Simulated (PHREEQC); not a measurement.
Part of a PHREEQC output (ion-association model, wateq4f.dat) (species under 1e-09 mol/kgw left out):

```
Initial solution 1.

-----------------------------Solution composition------------------------------

	Elements           Molality       Moles

	Al                5.100e-05   5.100e-05
	Cl                2.515e-02   2.515e-02
	K                 2.500e-02   2.500e-02
	S(6)              1.400e-03   1.400e-03

----------------------------Description of solution----------------------------

                                       pH  =   2.645      Charge balance
                                       pe  =   4.000
                        Activity of water  =   0.999
                 Ionic strength (mol/kgw)  =   2.872e-02
                       Mass of water (kg)  =   1.000e+00
                 Total alkalinity (eq/kg)  =  -2.800e-03
                       Temperature (°C)  =  40.00
                  Electrical balance (eq)  =   3.890e-16
 Percent error, 100*(Cat-|An|)/(Cat+|An|)  =   0.00
                               Iterations  =  13
                                  Total H  = 1.110152e+02
                                  Total O  = 5.551182e+01

----------------------------Distribution of species----------------------------

                                               Log       Log       Log    mole V
   Species          Molality    Activity  Molality  Activity     Gamma  cm³/mol

   H+              2.597e-03   2.267e-03    -2.586    -2.645    -0.059      0.00
   H2O             5.551e+01   9.991e-01     1.744    -0.000     0.000     18.16
Al            5.100e-05
   Al+3            2.913e-05   8.573e-06    -4.536    -5.067    -0.531     (0)
   AlSO4+          2.128e-05   1.807e-05    -4.672    -4.743    -0.071     (0)
   Al(SO4)2-       3.982e-07   3.382e-07    -6.400    -6.471    -0.071     (0)
   AlOH+2          1.811e-07   9.666e-08    -6.742    -7.015    -0.273     (0)
   AlHSO4+2        8.237e-09   4.266e-09    -8.084    -8.370    -0.286     (0)
   Al(OH)2+        1.293e-09   1.105e-09    -8.888    -8.957    -0.068     (0)
Cl            2.515e-02
   Cl-             2.515e-02   2.122e-02    -1.599    -1.673    -0.074     (0)
K             2.500e-02
   K+              2.488e-02   2.099e-02    -1.604    -1.678    -0.074     (0)
   KSO4-           1.226e-04   1.048e-04    -3.911    -3.980    -0.068     (0)
S(6)          1.400e-03
   SO4-2           1.052e-03   5.539e-04    -2.978    -3.257    -0.279     (0)
   HSO4-           2.032e-04   1.725e-04    -3.692    -3.763    -0.071     (0)
   KSO4-           1.226e-04   1.048e-04    -3.911    -3.980    -0.068     (0)
   AlSO4+          2.128e-05   1.807e-05    -4.672    -4.743    -0.071     (0)
   Al(SO4)2-       3.982e-07   3.382e-07    -6.400    -6.471    -0.071     (0)
   AlHSO4+2        8.237e-09   4.266e-09    -8.084    -8.370    -0.286     (0)

------------------------------Saturation indices-------------------------------

  Phase               SI** log IAP   log K(313 K,   1 atm)

  Al(OH)3(a)       -7.00      2.87    9.87  Al(OH)3
  AlumK            -8.35    -13.26   -4.92  KAl(SO4)2:12H2O
  Alunite          -4.36     -7.53   -3.16  KAl3(SO4)2(OH)6
  Basaluminite    -19.78      2.92   22.70  Al4(OH)10SO4
  Boehmite         -4.73      2.87    7.59  AlOOH
  Diaspore         -3.15      2.87    6.01  AlOOH
  Gibbsite         -4.44      2.87    7.31  Al(OH)3
  H2(g)           -13.29    -16.50   -3.21  H2
  H2O(g)           -1.14     -0.00    1.14  H2O
  Jurbanite        -2.45     -5.68   -3.23  AlOHSO4
  O2(g)           -51.79    -54.77   -2.98  O2

**For a gas, SI = log10(fugacity). Fugacity = pressure * phi / 1 atm.
  For ideal gases, phi = 1.
```

Problem. What share of the S does its main species hold, and what mean charge does dissolved S carry?

Solution. SO4-2 holds 75 % of the S; over all its species the charge per S is -1.72.

No solid was allowed to form. Complexes and solids missing from the database can't appear. Away from 25 °C the constants follow the database's enthalpies or fits; those with neither stay at their 25 °C values. Rows of some solids may be left out of the saturation table. The pe isn't typed and stays at its default of 4, so the indices of metals, sulfur and redox gases mean little. Solids whose constants lack an enthalpy keep their 25 °C log K in the table.
